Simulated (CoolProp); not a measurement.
A single-stage vapour-compression cycle with the fluid: evaporating at 316.15 K (dew point), condensing at 377.15 K (bubble point), superheat 0 K, subcooling 8 K, compressor efficiency 0.85, no pressure losses. The same conditions are run with several fluids, on thermodynamics alone (safety and materials aside).

Computed with CoolProp (reference Helmholtz-energy equation of state of each fluid (R152A: Outcalt 1996; n-perfluorohexane: Gao 2022; tetrahydrofuran: Fiedler 2023; cyclopropane: Polt 1992; acetone: Lemmon 2006; chloromethane (R40): Thol 2014)). The equations of Platzer and Polt are older, rougher fits.

**Question.** Rank R152A, n-perfluorohexane, tetrahydrofuran, cyclopropane, acetone, chloromethane (R40) by cooling COP, highest first.

**Answer.** tetrahydrofuran (3.84), acetone (3.82), chloromethane (R40) (3.39), cyclopropane (3.05), R152A (2.85), n-perfluorohexane (2.21)

| fluid | pressure ratio | discharge temperature (K) | refrigerating effect (kJ/kg) | volumetric capacity (kJ/m³) |
|---|---|---|---|---|
| R152A | 3.85 | 395.2 | 143 | 4390 |
| n-perfluorohexane | 6.42 | 377.1 | 29.0 | 238 |
| tetrahydrofuran | 6.68 | 388.2 | 332 | 418 |
| cyclopropane | 3.42 | 392.9 | 229 | 5090 |
| acetone | 6.50 | 396.3 | 395 | 576 |
| chloromethane (R40) | 3.70 | 422.0 | 255 | 5420 |

The compression ends wet for: n-perfluorohexane.
